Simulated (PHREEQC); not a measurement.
Hard or scaling water (model solution)

A solution holds 0.026 mol MgCl2, 0.17 mol NaHCO3 and 0.00076 mol H4SiO4 per kg of water, at 25 °C. Closed to the air; pH follows from the charge balance.

Computed with PHREEQC (Pitzer model, pitzer.dat).

Q: Give the saturation index SI = log(IAP/K) of SiO2(a) (SiO2), Natron (Na2CO3:10H2O), Magnesite (MgCO3), Brucite (Mg(OH)2), Nahcolite (NaHCO3), before anything precipitates. Which could form?

A: SiO2(a) -0.45; Natron -4.44; Magnesite +2.09; Brucite -3.77; Nahcolite -1.42. Supersaturated: Magnesite. (pH 7.83.)

A positive SI says that a solid can form, not how fast.
